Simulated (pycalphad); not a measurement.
All values are pycalphad results on the COST 507 light-alloy database (1999) (1 atm), not direct measurements. No gas phase is included, though pure Mg would boil below 1377 °C. These are 1990s assessments: newer ones move some temperatures and phases. Kinetics are ignored, which matters at the lower temperatures.

Molar enthalpy of Mg-0.25Si-3.8Cu (at.%) in equilibrium (SER reference):

```tsv
T (°C)	H (kJ/mol)	phases
1377	50.05	liquid
1297	47.31	liquid
1217	44.58	liquid
1137	41.84	liquid
1057	39.11	liquid
977	36.38	liquid
897	33.65	liquid
817	30.92	liquid
737	28.19	liquid
657	25.46	liquid
617	24.12	liquid
577	18.44	hcp + liquid
497	14.13	hcp + liquid
457	10.53	hcp + CUMG2 + MG2SI
417	9.35	hcp + CUMG2 + MG2SI
337	7.05	hcp + CUMG2 + MG2SI
257	4.83	hcp + CUMG2 + MG2SI
177	2.66	hcp + CUMG2 + MG2SI
97	0.57	hcp + CUMG2 + MG2SI
```

Cooling from 617 °C to 457 °C, across the freezing range, releases 13.6 kJ/mol, or 527 J/g. The slope is 34 J/(mol K) in the liquid and 29 J/(mol K) just below the solidus, where it includes any heat of precipitation. Liquidus 616 °C, solidus 478 °C. Changes were sought between steps of 40 K, so a narrower field can be missed.

Database names, with the compositions (at.%) that they take in these runs: CUMG2: Mg 67 Cu 33; MG2SI: Mg 67 Si 33.
